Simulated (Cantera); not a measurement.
Silicon oxide and oxynitride deposition: HMDSO + O₃

Input: 1 mol HMDSO, a varied amount of O₃, equilibrated at 0.100 bar.

Equilibrium computed with Cantera from the NASA thermochemical tables; the gas is ideal and each condensed phase is pure. Candidate condensed phases: C, C₆H₆, C₇H₈, C₈H₁₈, H₂O, Si, SiC, SiO₂; 123 gas species. The feed counts by its element totals alone. Mutual solubility and eutectic melting of coexisting phases are not modelled. The tables hold silica as quartz up to 1696 K and as liquid above; real silica turns to tridymite and cristobalite and melts near 1996 K. The numbers say what is thermodynamically allowed, not how fast it happens.

Stable condensed phases:

```
T in K \ n(O₃) in mol
          0.2 0.42 0.64 0.87  1.1  1.3  1.5  1.8    2  2.2
   1848     A    A    A    A    B    B    B    B    B    B
   1698     A    A    A    A    B    B    C    C    C    C
   1548     A    A    A    A    C    C    C    C    C    C
   1398     D    D    D    D    D    E    E    E    E    E
   1248     D    D    D    D    E    E    E    E    E    E
   1098     D    D    D    D    E    E    E    E    E    E
    948     D    D    D    D    E    E    E    E    E    E
    798     D    D    D    D    E    E    E    E    E    E
    648     D    D    D    D    E    E    E    E    E    E
```

A: C + SiC; B: SiC; C: SiC + SiO₂; D: C + SiC + SiO₂; E: C + SiO₂.
